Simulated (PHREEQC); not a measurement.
Predominance of Cd at 25 °C: total Cd 8e-06 mol/kgw, S(6) 0.059, in an inert sodium salt; pH is set by adding NaOH or an inert acid, and the ionic strength runs from 0.28 to 0.46 mol/kgw over the map. No CO2 enters from the air. The second axis is pe, inside the stability field of water, with full redox equilibrium. The run lets Cd(OH)2, Greenockite, CdMetal precipitate or redissolve, and no other solid.  Each point names the form that holds most of the Cd.

Model: ion-association model, wateq4f.dat, run in PHREEQC.

Problem. At pe = -1, how does the predominant form change with pH (grid from 2 to 13, step 1)?

Solution. Greenockite (solid) at pH 2 to 6; Cd+2 at pH 8 to 9; Cd(OH)2 (solid) at pH 10 to 13.

Problem. At pe = -4, how does the predominant form change with pH (grid from 5 to 13, step 1)?

Solution. Greenockite (solid) at pH 5 to 9; Cd(OH)2 (solid) at pH 10 to 13.

Phases and species missing from the database can't appear, and slow reactions may keep a real system off this map.
